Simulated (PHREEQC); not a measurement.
Part of a PHREEQC output (ion-association model, phreeqc.dat) (species under 1e-09 mol/kgw left out):

```
Initial solution 1.

-----------------------------Solution composition------------------------------

	Elements           Molality       Moles

	Cl                3.700e-02   3.700e-02
	Li                3.700e-02   3.700e-02
	Mg                3.100e-04   3.100e-04
	S(6)              4.110e-03   4.110e-03

----------------------------Description of solution----------------------------

                                       pH  =   2.243      Charge balance
                                       pe  =   4.000
    Specific Conductance (µS/cm,  25°C)  = 6163
                        Density (g/cm³)  =   0.99831
                               Volume (L)  =   1.00367
                        Activity of water  =   0.999
                 Ionic strength (mol/kgw)  =   4.718e-02
                       Mass of water (kg)  =   1.000e+00
                 Total alkalinity (eq/kg)  =  -7.600e-03
                       Temperature (°C)  =  25.00
                  Electrical balance (eq)  =   1.135e-14
 Percent error, 100*(Cat-|An|)/(Cat+|An|)  =   0.00
                               Iterations  =  10
                                  Total H  = 1.110200e+02
                                  Total O  = 5.552266e+01

----------------------------Distribution of species----------------------------

                                               Log       Log       Log    mole V
   Species          Molality    Activity  Molality  Activity     Gamma  cm³/mol

   H+              6.676e-03   5.715e-03    -2.175    -2.243    -0.067      0.00
   H2O             5.551e+01   9.986e-01     1.744    -0.001     0.000     18.07
Cl            3.700e-02
   Cl-             3.700e-02   3.027e-02    -1.432    -1.519    -0.087     18.25
Li            3.700e-02
   Li+             3.678e-02   3.076e-02    -1.434    -1.512    -0.078     -1.24
   LiSO4-          2.222e-04   1.841e-04    -3.653    -3.735    -0.082     (0)
Mg            3.100e-04
   Mg+2            2.681e-04   1.317e-04    -3.572    -3.880    -0.309    -21.33
   MgSO4           4.188e-05   4.233e-05    -4.378    -4.373     0.005      5.84
S(6)          4.110e-03
   SO4-2           2.922e-03   1.371e-03    -2.534    -2.863    -0.328     15.21
   HSO4-           9.242e-04   7.620e-04    -3.034    -3.118    -0.084     40.45
   LiSO4-          2.222e-04   1.841e-04    -3.653    -3.735    -0.082     (0)
   MgSO4           4.188e-05   4.233e-05    -4.378    -4.373     0.005      5.84

------------------------------Saturation indices-------------------------------

  Phase               SI** log IAP   log K(298 K,   1 atm)

  H2(g)           -12.53    -15.64   -3.10  H2
  H2O(g)           -1.50     -0.00    1.50  H2O
  O2(g)           -58.22    -61.11   -2.89  O2

**For a gas, SI = log10(fugacity). Fugacity = pressure * phi / 1 atm.
  For ideal gases, phi = 1.
```

Problem. What share of the Mg does its main species hold, and what mean charge does dissolved Mg carry?

Solution. Mg+2 holds 86 % of the Mg; over all its species the charge per Mg is 1.73.

This is a speciation only: nothing precipitates in the calculation. Rows of some solids may be left out of the saturation table. The pe isn't typed and stays at its default of 4, so the indices of metals, sulfur and redox gases mean little.
